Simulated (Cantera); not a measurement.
A perfectly stirred reactor is fed with 0.971 % C₂H₆, 1.94 % O₂, 97.1 % N₂, at 100000 Pa; it is held at 925 K, and followed from long to short residence time.

Model: GRI-Mech 3.0 (53 species, 325 reactions), integrated in Cantera. The temperature is held fixed by assumption; the heat of reaction is taken as removed at once.

Task: Predict: x(C₂H₆) at τ = 4.50 s; x(O₂) at τ = 4.50 s; x(CH₂CO) at τ = 4.50 s; x(HCO) at τ = 4.50 s; x(C₂H₆) at τ = 0.130 s; x(O₂) at τ = 0.130 s.

Result: 
```
Property                   Value
----------------------  --------
x(C₂H₆) at τ = 4.50 s   0.000786
x(O₂) at τ = 4.50 s      0.00205
x(CH₂CO) at τ = 4.50 s  0.000119
x(HCO) at τ = 4.50 s     3.62e-9
x(C₂H₆) at τ = 0.130 s   0.00971
x(O₂) at τ = 0.130 s      0.0194
```
